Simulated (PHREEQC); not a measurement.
# Hard or scaling water: an equilibrium model

A solution holds 0.001 mol/kgw SrCl2, 4.9e-05 mol/kgw Na2SO4 and 1.1e-05 mol/kgw H4SiO4, at 55 °C. Closed to the air; pH follows from the charge balance.

Computed with PHREEQC (ion-association model, wateq4f.dat).

Question: Give the saturation index SI = log(IAP/K) of SiO2(a) (SiO2), Chalcedony (SiO2), Celestite (SrSO4), Quartz (SiO2), before anything precipitates. Which could form?

Answer: SiO2(a) -2.47; Chalcedony -1.72; Celestite -0.83; Quartz -1.38. All of them are undersaturated. (pH 6.56.)

At this temperature some constants are extrapolated from 25 °C, and those without enthalpy data are left unchanged.
